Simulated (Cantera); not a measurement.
Charge: 1 mol Si, 2 mol HBr, equilibrated at 1273 K and 7.50 Torr.

Method: chemical equilibrium by Gibbs-energy minimisation in Cantera with the NASA 1993 tables (ideal gas, pure condensed phases). Candidate condensed phases: Br2, Si; 19 gas species. The tables' values for SiBr3 are old estimates; treat these amounts as uncertain. The numbers say what is thermodynamically allowed, not how fast it happens.

Base state: H2 0.429, SiBr2 0.233, HBr 0.233, SiBr4 0.0808, SiBr3 0.0200, SiHBr3 0.00362, Br 0.000699, SiH2Br2 7.74e-5 (mole fractions); condensed: Si(s).

Question: What changes in the equilibrium state with this change: temperature from 1273 K to 1473 K?

Answer: 
| species | before | after |
|---|---|---|
| H2 | 0.429 | 0.383 |
| SiBr2 | 0.233 | 0.358 |
| HBr | 0.233 | 0.240 |
| SiBr4 | 0.0808 | 0.00442 |
| SiBr3 | 0.0200 | 0.00873 |
| SiBr | 2.41e-6 | 8.24e-5 |
| H | 4.67e-6 | 7.83e-5 |
| SiHBr3 | 0.00362 | 0.000413 |
| Si(s), mol | 0.383 | 0.262 |
The tables' values for SiBr3, SiBr are old estimates; treat these amounts as uncertain.

Question: What changes in the equilibrium state with this change: temperature from 1273 K to 473.15 K?

Answer: 
```
species       before    after
----------  --------  -------
H2             0.429    0.665
SiBr4         0.0808    0.330
SiHBr3       0.00362  0.00504
SiBr2          0.233    <1e-9
SiBr3         0.0200  1.81e-9
HBr            0.233  1.21e-5
Br          0.000699    <1e-9
SiH2Br2      7.74e-5  3.49e-5
Si(s), mol     0.383    0.498
```

Question: What changes in the equilibrium state with this change: HBr from 2 to 14 mol?

Answer: 
| species | before | after |
|---|---|---|
| HBr | 0.233 | 0.773 |
| H2 | 0.429 | 0.147 |
| SiBr4 | 0.0808 | 0.0670 |
| SiBr2 | 0.233 | 0.00598 |
| SiBr3 | 0.0200 | 0.00291 |
| SiH2Br2 | 7.74e-5 | 6.79e-7 |
| Br2 | 9.31e-7 | 3.01e-5 |
| SiHBr3 | 0.00362 | 0.000309 |
| Br | 0.000699 | 0.00397 |
| Si(s), mol | 0.383 | 0 |
